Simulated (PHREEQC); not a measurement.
A solution holds 0.94 mol NaCl and 0.29 mol K2SO4 per kg of water, at 25 °C. Closed to the air; pH follows from the charge balance.

Computed with PHREEQC (Pitzer model, pitzer.dat).

Q: Give the saturation index SI = log(IAP/K) of Glaserite (NaK3(SO4)2), Sylvite (KCl), Halite (NaCl), Arcanite (K2SO4), Mirabilite (Na2SO4:10H2O), Thenardite (Na2SO4), before anything precipitates. Which could form?

A: Glaserite -1.65; Sylvite -1.68; Halite -2.10; Arcanite -0.98; Mirabilite -1.28; Thenardite -2.04. All of them are undersaturated.

A positive SI says that a solid can form, not how fast.
